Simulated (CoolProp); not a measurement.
The fluid at 396.76 K and 2.45 MPa expands adiabatically to 0.182 MPa with isentropic efficiency 1. The same conditions are run with several fluids, on thermodynamics alone (safety and materials aside).

The numbers come from the reference Helmholtz-energy equation of state of each fluid (R143a: Lemmon and Jacobsen 2000; R1234ze(E): Thol 2016; CF3OCH3 (HFE-143m): Akasaka 2012; ethane: Bücker 2006; R152A: Outcalt 1996) in CoolProp.

| fluid | work (kJ/kg) | final temperature (K) | final density (kg/m³) |
|---|---|---|---|
| R143a | … | … | 6.37 |
| R1234ze(E) | … | 311.1 | 8.33 |
| CF3OCH3 (HFE-143m) | … | 305.2 | … |
| ethane | 226 | … | 2.55 |
| R152A | … | 281.0 | 5.41 |

Q: What belongs in the gaps?

A: 
- R143a, work (kJ/kg): 81.4
- R143a, final temperature (K): 297.9
- R1234ze(E), work (kJ/kg): 58.8
- CF3OCH3 (HFE-143m), work (kJ/kg): 66.3
- CF3OCH3 (HFE-143m), final density (kg/m³): 7.48
- ethane, final temperature (K): 263.8
- R152A, work (kJ/kg): 97.4
